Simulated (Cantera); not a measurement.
Predominance diagram of Ba at 1650 K against the partial pressures of O₂ and F₂ (log10, bar). Source: NASA polynomial tables (part measured, part estimated), evaluated in Cantera. Candidates: Ba(l), BaF₂(l), BaO(s). Only these pure phases compete in this equilibrium. Not in the tables: the peroxide, oxide halides.

### Question
Which phase is stable at these pairs, and which metal-bearing vapour leads over it? (-3.1, -20); (-13, -17.8); (-0.6, -13.3); (-10.5, -8.9); (-3.1, 0); (-11.8, -6.7); (-3.7, 0)

### Answer
```tsv
log p(O₂)	log p(F₂)	phase	chief vapour	log p (bar)
-3.1	-20	BaO(s)	BaF₂	-4.3
-13	-17.8	BaF₂(l)	BaF₂	-3.4
-0.6	-13.3	BaF₂(l)	BaF₂	-3.4
-10.5	-8.9	BaF₂(l)	BaF₂	-3.4
-3.1	0	BaF₂(l)	BaF₂	-3.4
-11.8	-6.7	BaF₂(l)	BaF₂	-3.4
-3.7	0	BaF₂(l)	BaF₂	-3.4
```
